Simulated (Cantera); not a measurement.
A closed system holds: 1 mol TiN, 0.015 mol N2, held at 1600 K and 2.03 Torr.

Equilibrium computed with Cantera from the NASA thermochemical tables; the gas is ideal and each condensed phase is pure. Candidate condensed phases: Ti, TiN; 3 gas species. TiN: taken at fixed stoichiometry. The numbers say what is thermodynamically allowed, not how fast it happens.

Base state: N2 1.00 (mole fractions); condensed: TiN(s).

Problem. What changes in the equilibrium state with this change: TiN replaced by SiC?

Solution. 
```json
[
 {"species": "N2", "before": "1.00", "after": "1.00"},
 {"species": "TiN(s), mol", "before": "1.00", "after": "0"},
 {"species": "SiC(s), mol", "before": "0", "after": "1.00"}
]
```
Further candidate phases: C, Si, SiC, Si3N4.
